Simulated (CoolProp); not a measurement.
The fluid at 298.15 K and 0.503 MPa expands adiabatically to 0.13 MPa with isentropic efficiency 0.8. The same conditions are run with several fluids, on thermodynamics alone (safety and materials aside).

Computed with CoolProp (reference Helmholtz-energy equation of state of each fluid (oxygen: Schmidt 1985; CH3F (R41): Lemmon 2006; propane: Lemmon 2009; nitrous oxide: Lemmon 2006; R1123: Akasaka 2020)).

```
fluid          work (kJ/kg)  final temperature (K)  final density (kg/m³)
-------------  ------------  ---------------------  ---------------------
oxygen                 69.3                  221.5                   2.26
CH3F (R41)             65.2                  231.9                   2.36
propane                52.6                  258.4                   2.76
nitrous oxide          51.3                  233.8                   2.99
R1123                  28.7                  257.8                   5.09
```
